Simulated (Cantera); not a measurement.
Input (Python, Cantera) and output of one run.

```python
import numpy as np
import cantera as ct

gas_names = """
    N BCL3 H2 HCL N2
""".split()
cond_names = """
    BN(s) NH4CL(a) NH4CL(b)
""".split()


# ... load() reads the species with a 1 bar reference pressure and builds the phases ...
species = {s.name: s for s in load("nasa_gas.yaml", gas_names) + load("nasa_condensed.yaml", cond_names)}
# Each term lists the table entries of one substance; the one whose range holds T is used.
reactions = {
    '2 N(g) + 2 BCl3(g) + 3 H2(g) = 2 BN + 6 HCl(g)':
        [(-2, ['N']), (-2, ['BCL3']), (-3, ['H2']), (2, ['BN(s)']), (6, ['HCL'])],
    'BN + 3 NH4Cl = 6 H2(g) + 2 N2(g) + BCl3(g)':
        [(-1, ['BN(s)']), (-3, ['NH4CL(a)', 'NH4CL(b)']), (6, ['H2']), (2, ['N2']), (1, ['BCL3'])],
}


def pick(names, T):
    return next(species[n] for n in names if species[n].thermo.min_temp <= T <= species[n].thermo.max_temp)


results = []
for label, terms in reactions.items():
    print(label)
    print("     T/K   dH/kJ  dS/(J/K)   dG/kJ   log10 K")
    for T in [423, 448, 473, 498, 523, 548]:
        used = [(nu, pick(names, T)) for nu, names in terms]
        dH = sum(nu * s.thermo.h(T) for nu, s in used) / 1e6
        dS = sum(nu * s.thermo.s(T) for nu, s in used) / 1e3
        dG = dH - T * dS / 1e3
        logK = -dG * 1e6 / (ct.gas_constant * T * np.log(10))
        results.append((label, T, dH, dS, dG, logK, [s.name for _, s in used]))
        print(f"{T:8g} {dH:8.1f} {dS:8.1f} {dG:8.1f} {logK:8.2f}")
```

Result:

```
2 N(g) + 2 BCl3(g) + 3 H2(g) = 2 BN + 6 HCl(g)
     T/K   dH/kJ  dS/(J/K)   dG/kJ   log10 K
     423  -1200.0   -141.6  -1140.1   140.78
     448  -1201.0   -143.8  -1136.5   132.51
     473  -1201.9   -145.8  -1132.9   125.11
     498  -1202.8   -147.7  -1129.2   118.44
     523  -1203.7   -149.4  -1125.5   112.41
     548  -1204.5   -151.0  -1121.8   106.92
BN + 3 NH4Cl = 6 H2(g) + 2 N2(g) + BCl3(g)
     T/K   dH/kJ  dS/(J/K)   dG/kJ   log10 K
     423    789.9   1153.4    302.0   -37.29
     448    788.6   1150.5    273.2   -31.85
     473    776.4   1123.9    244.8   -27.04
     498    776.7   1124.4    216.7   -22.73
     523    776.7   1124.4    188.6   -18.84
     548    776.5   1124.1    160.5   -15.30
```

Source: NASA polynomial tables (part measured, part estimated), evaluated in Cantera. Condensed species are held in their standard states even where they would react or evaporate.
